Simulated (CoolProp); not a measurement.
The fluid at 399.27 K and 0.278 MPa is throttled through a valve to 0.165 MPa with no heat exchange. The same conditions are run with several fluids, on thermodynamics alone (safety and materials aside).

Model: reference Helmholtz-energy equation of state of each fluid (sulfur dioxide: Gao 2016; isohexane: Lemmon 2006; R236FA: Pan 2012; CH3F (R41): Lemmon 2006; CF3OCH3 (HFE-143m): Akasaka 2012), in CoolProp.

```csv
fluid,temperature change (K),final density (kg/m³)
sulfur dioxide,-1.7,3.23
isohexane,…,…
R236FA,-1.0,7.72
CH3F (R41),-0.9,1.70
CF3OCH3 (HFE-143m),…,…
```

**Question.** What belongs in the gaps?

**Answer.** 
- isohexane, temperature change (K): -1.9
- isohexane, final density (kg/m³): 4.49
- CF3OCH3 (HFE-143m), temperature change (K): -1.1
- CF3OCH3 (HFE-143m), final density (kg/m³): 5.06
